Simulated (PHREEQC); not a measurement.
PHREEQC input (ion-association model, phreeqc.dat):

```
SOLUTION 1
  temp 25
  units mol/kgw
  pH 7 charge
  S(6) 0.067
  Cu(2) 0.045
END
```

Output:

```
Initial solution 1.

-----------------------------Solution composition------------------------------

	Elements           Molality       Moles

	Cu(2)             4.500e-02   4.500e-02
	S(6)              6.700e-02   6.700e-02

----------------------------Description of solution----------------------------

                                       pH  =   1.737      Charge balance
                                       pe  =   4.000
    Specific Conductance (µS/cm,  25°C)  = 12193
                        Density (g/cm³)  =   1.00550
                               Volume (L)  =   1.00382
                        Activity of water  =   0.998
                 Ionic strength (mol/kgw)  =   1.299e-01
                       Mass of water (kg)  =   1.000e+00
                 Total alkalinity (eq/kg)  =  -4.400e-02
                       Temperature (°C)  =  25.00
                  Electrical balance (eq)  =   6.223e-14
 Percent error, 100*(Cat-|An|)/(Cat+|An|)  =   0.00
                               Iterations  =   9
                                  Total H  = 1.110564e+02
                                  Total O  = 5.577422e+01

----------------------------Distribution of species----------------------------

                                               Log       Log       Log    mole V
   Species          Molality    Activity  Molality  Activity     Gamma  cm³/mol

   H+              2.247e-02   1.830e-02    -1.648    -1.737    -0.089      0.00
   OH-             7.444e-13   5.519e-13   -12.128   -12.258    -0.130     -3.66
   H2O             5.551e+01   9.980e-01     1.744    -0.001     0.000     18.07
Cu(2)         4.500e-02
   Cu+2            2.673e-02   9.935e-03    -1.573    -2.003    -0.430    -25.88
   CuSO4           1.827e-02   1.882e-02    -1.738    -1.725     0.013     13.09
   CuOH+           7.219e-09   5.417e-09    -8.142    -8.266    -0.125     (0)
   Cu2(OH)2+2      3.711e-11   1.284e-11   -10.431   -10.891    -0.461     (0)
   Cu(OH)2         5.989e-13   6.171e-13   -12.223   -12.210     0.013     (0)
   Cu(OH)3-        2.643e-24   2.027e-24   -23.578   -23.693    -0.115     (0)
   Cu(OH)4-2       6.374e-35   2.205e-35   -34.196   -34.657    -0.461     (0)
H(0)          4.604e-15
   H2              2.302e-15   2.372e-15   -14.638   -14.625     0.013     28.61
O(0)          0.000e+00
   O2              0.000e+00   0.000e+00   -63.145   -63.132     0.013     30.40
S(6)          6.700e-02
   SO4-2           2.720e-02   9.280e-03    -1.565    -2.032    -0.467     15.75
   HSO4-           2.153e-02   1.651e-02    -1.667    -1.782    -0.115     40.58
   CuSO4           1.827e-02   1.882e-02    -1.738    -1.725     0.013     13.09

------------------------------Saturation indices-------------------------------

  Phase               SI** log IAP   log K(298 K,   1 atm)

  H2(g)           -11.52    -14.62   -3.10  H2
  H2O(g)           -1.50     -0.00    1.50  H2O
  O2(g)           -60.24    -63.13   -2.89  O2

**For a gas, SI = log10(fugacity). Fugacity = pressure * phi / 1 atm.
  For ideal gases, phi = 1.
```

Precipitation was switched off in this run. Complexes and solids missing from the database can't appear. Rows of some solids may be left out of the saturation table. The pe isn't typed and stays at its default of 4, so the indices of metals, sulfur and redox gases mean little.
